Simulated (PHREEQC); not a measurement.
PHREEQC input (ion-association model, wateq4f.dat):

```
SOLUTION 1
  temp 31
  units mol/kgw
  pH 7 charge
  S(6) 0.235
  Ni 0.025
  Na 0.42
  Cl 0.013
END
```

Output:

```
Initial solution 1.

-----------------------------Solution composition------------------------------

	Elements           Molality       Moles

	Cl                1.300e-02   1.300e-02
	Na                4.200e-01   4.200e-01
	Ni                2.500e-02   2.500e-02
	S(6)              2.350e-01   2.350e-01

----------------------------Description of solution----------------------------

                                       pH  =   2.687      Charge balance
                                       pe  =   4.000
                        Activity of water  =   0.989
                 Ionic strength (mol/kgw)  =   5.463e-01
                       Mass of water (kg)  =   1.000e+00
                 Total alkalinity (eq/kg)  =  -1.300e-02
                       Temperature (°C)  =  31.00
                  Electrical balance (eq)  =   4.211e-11
 Percent error, 100*(Cat-|An|)/(Cat+|An|)  =   0.00
                               Iterations  =  10
                                  Total H  = 1.110254e+02
                                  Total O  = 5.644622e+01

----------------------------Distribution of species----------------------------

                                               Log       Log       Log    mole V
   Species          Molality    Activity  Molality  Activity     Gamma  cm³/mol

   H+              2.704e-03   2.054e-03    -2.568    -2.687    -0.119      0.00
   OH-             1.202e-11   7.487e-12   -10.920   -11.126    -0.206     (0)
   H2O             5.551e+01   9.894e-01     1.744    -0.005     0.000     18.10
Cl            1.300e-02
   Cl-             1.292e-02   8.198e-03    -1.889    -2.086    -0.197     (0)
   NiCl+           7.903e-05   5.797e-05    -4.102    -4.237    -0.135     (0)
   NiCl2           1.522e-06   1.725e-06    -5.818    -5.763     0.055     (0)
H(0)          4.967e-17
   H2              2.484e-17   2.817e-17   -16.605   -16.550     0.055     (0)
Na            4.200e-01
   Na+             3.624e-01   2.554e-01    -0.441    -0.593    -0.152     (0)
   NaSO4-          5.758e-02   3.942e-02    -1.240    -1.404    -0.165     (0)
Ni            2.500e-02
   NiSO4           1.511e-02   1.713e-02    -1.821    -1.766     0.055     (0)
   Ni+2            9.723e-03   2.815e-03    -2.012    -2.551    -0.538     (0)
   Ni(SO4)2-2      8.964e-05   2.595e-05    -4.048    -4.586    -0.538     (0)
   NiCl+           7.903e-05   5.797e-05    -4.102    -4.237    -0.135     (0)
   NiCl2           1.522e-06   1.725e-06    -5.818    -5.763     0.055     (0)
   NiOH+           3.859e-10   2.830e-10    -9.414    -9.548    -0.135     (0)
   Ni(OH)2         5.760e-17   6.532e-17   -16.240   -16.185     0.055     (0)
   Ni(OH)3-        4.290e-25   3.147e-25   -24.368   -24.502    -0.135     (0)
O(0)          0.000e+00
   O2              0.000e+00   0.000e+00   -57.445   -57.391     0.055     (0)
S(6)          2.350e-01
   SO4-2           1.518e-01   2.967e-02    -0.819    -1.528    -0.709     (0)
   NaSO4-          5.758e-02   3.942e-02    -1.240    -1.404    -0.165     (0)
   NiSO4           1.511e-02   1.713e-02    -1.821    -1.766     0.055     (0)
   HSO4-           1.030e-02   6.775e-03    -1.987    -2.169    -0.182     (0)
   Ni(SO4)2-2      8.964e-05   2.595e-05    -4.048    -4.586    -0.538     (0)

------------------------------Saturation indices-------------------------------

  Phase               SI** log IAP   log K(304 K,   1 atm)

  Bunsenite        -9.28      2.82   12.10  NiO
  H2(g)           -13.37    -16.55   -3.18  H2
  H2O(g)           -1.36     -0.00    1.36  H2O
  Halite           -4.27     -2.68    1.60  NaCl
  Mirabilite       -1.92     -2.76   -0.84  Na2SO4:10H2O
  Morenosite       -1.79     -4.11   -2.32  NiSO4:7H2O
  Ni(OH)2          -8.43      2.82   11.24  Ni(OH)2
  Ni4(OH)6SO4     -27.63      4.37   32.00  Ni4(OH)6SO4
  O2(g)           -54.46    -57.39   -2.93  O2
  Retgersite       -2.08     -4.11   -2.02  NiSO4:6H2O
  Thenardite       -2.53     -2.71   -0.19  Na2SO4

**For a gas, SI = log10(fugacity). Fugacity = pressure * phi / 1 atm.
  For ideal gases, phi = 1.
```

No solid was allowed to form. Complexes and solids missing from the database can't appear. Rows of some solids may be left out of the saturation table. The pe isn't typed and stays at its default of 4, so the indices of metals, sulfur and redox gases mean little.
